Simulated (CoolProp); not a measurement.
A single-stage vapour-compression cycle with the fluid: evaporating at 304.15 K (dew point), condensing at 358.15 K (bubble point), superheat 2 K, subcooling 0 K, compressor efficiency 0.6, no pressure losses. The same conditions are run with several fluids, on thermodynamics alone (safety and materials aside).

Model: reference Helmholtz-energy equation of state of each fluid (R113: Marx 1992; 1,2-dichloroethane: Thol 2015; n-perfluoropentane: Gao 2022; sulfur dioxide: Gao 2016; isopentane: Lemmon 2006; acetone: Lemmon 2006), in CoolProp.

```json
[
 {"fluid": "R113", "cooling COP": "2.63", "pressure ratio": "5.35", "discharge temperature (K)": "365.9", "refrigerating effect (kJ/kg)": "99.4", "volumetric capacity (kJ/m³)": "424"},
 {"fluid": "1,2-dichloroethane", "cooling COP": "2.95", "pressure ratio": "7.63", "discharge temperature (K)": "415.3", "refrigerating effect (kJ/kg)": "___", "volumetric capacity (kJ/m³)": "153"},
 {"fluid": "n-perfluoropentane", "cooling COP": "1.62", "pressure ratio": "___", "discharge temperature (K)": "358.2", "refrigerating effect (kJ/kg)": "___", "volumetric capacity (kJ/m³)": "406"},
 {"fluid": "sulfur dioxide", "cooling COP": "2.69", "pressure ratio": "4.22", "discharge temperature (K)": "462.9", "refrigerating effect (kJ/kg)": "272", "volumetric capacity (kJ/m³)": "3540"},
 {"fluid": "isopentane", "cooling COP": "2.49", "pressure ratio": "4.56", "discharge temperature (K)": "___", "refrigerating effect (kJ/kg)": "211", "volumetric capacity (kJ/m³)": "709"},
 {"fluid": "acetone", "cooling COP": "2.89", "pressure ratio": "6.29", "discharge temperature (K)": "407.0", "refrigerating effect (kJ/kg)": "___", "volumetric capacity (kJ/m³)": "381"}
]
```

Some entries are withheld; supply them.


- 1,2-dichloroethane, refrigerating effect (kJ/kg): 281
- n-perfluoropentane, pressure ratio: 5.01
- n-perfluoropentane, refrigerating effect (kJ/kg): 31.4
- isopentane, discharge temperature (K): 360.2
- acetone, refrigerating effect (kJ/kg): 410

The compression ends wet for: n-perfluoropentane.
